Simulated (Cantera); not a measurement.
Cantera run:

```python
import numpy as np
import cantera as ct

gas_names = """
    O2 N2
""".split()
cond_names = """
    Ti(a) TiN(s) TiO(a) TiO2(ru) Ti2O3(b) Ti3O5(b) Ti4O7(s)
""".split()


# ... load() reads the species with a 1 bar reference pressure and builds the phases ...
species = {s.name: s for s in load("nasa_gas.yaml", gas_names) + load("nasa_condensed.yaml", cond_names)}
T = 925
g = {n: (s.thermo.h(T) - T * s.thermo.s(T)) / (ct.gas_constant * T * np.log(10)) for n, s in species.items()}
valid = cond_names  # the entries whose range holds T


def stable(la, lb):
    # potentials (over RT ln 10) of the two non-metals from log10 p(O2) and log10 p(N2) in bar
    mu = {}
    mu["O"] = (g["O2"] + la) / 2
    mu["N"] = (g["N2"] + lb) / 2
    cost = {}
    for n in valid:
        c = species[n].composition
        cost[n] = (g[n] - sum(c.get(e, 0) * m for e, m in mu.items())) / c["Ti"]
    return min(cost, key=cost.get)


results = []
for lb in [0, -2.7, -5.3, -8, -10.7, -13.3, -16, -18.7, -21.3, -24]:
    row = [stable(la, lb) for la in [-45, -42.9, -40.8, -38.7, -36.6, -34.5, -32.5, -30.4, -28.3, -26.2, -24.1, -22, -19.9, -17.8, -15.7, -13.6, -11.5, -9.5, -7.4, -5.3, -3.2, -1.1, 1]]
    results.append(row)
    print(f"{lb:6.1f}  " + " ".join(f"{valid.index(n):x}" for n in row))
print("key: " + ", ".join(f"{i:x} {n}" for i, n in enumerate(valid)))
```

Output:

```
   0.0  1 1 1 1 1 1 1 1 3 3 3 3 3 3 3 3 3 3 3 3 3 3 3
  -2.7  1 1 1 1 1 1 1 3 3 3 3 3 3 3 3 3 3 3 3 3 3 3 3
  -5.3  1 1 1 1 1 1 1 3 3 3 3 3 3 3 3 3 3 3 3 3 3 3 3
  -8.0  1 1 1 1 1 1 6 3 3 3 3 3 3 3 3 3 3 3 3 3 3 3 3
 -10.7  1 1 1 1 1 4 6 3 3 3 3 3 3 3 3 3 3 3 3 3 3 3 3
 -13.3  1 1 1 1 4 4 6 3 3 3 3 3 3 3 3 3 3 3 3 3 3 3 3
 -16.0  1 1 1 4 4 4 6 3 3 3 3 3 3 3 3 3 3 3 3 3 3 3 3
 -18.7  1 1 2 4 4 4 6 3 3 3 3 3 3 3 3 3 3 3 3 3 3 3 3
 -21.3  1 2 2 4 4 4 6 3 3 3 3 3 3 3 3 3 3 3 3 3 3 3 3
 -24.0  2 2 2 4 4 4 6 3 3 3 3 3 3 3 3 3 3 3 3 3 3 3 3
key: 0 Ti(a), 1 TiN(s), 2 TiO(a), 3 TiO2(ru), 4 Ti2O3(b), 5 Ti3O5(b), 6 Ti4O7(s)
```

Source: NASA polynomial tables (part measured, part estimated), evaluated in Cantera. TiN, TiO: taken at fixed stoichiometry. Not in the tables: Magnéli phases beyond Ti4O7, Ti2N.
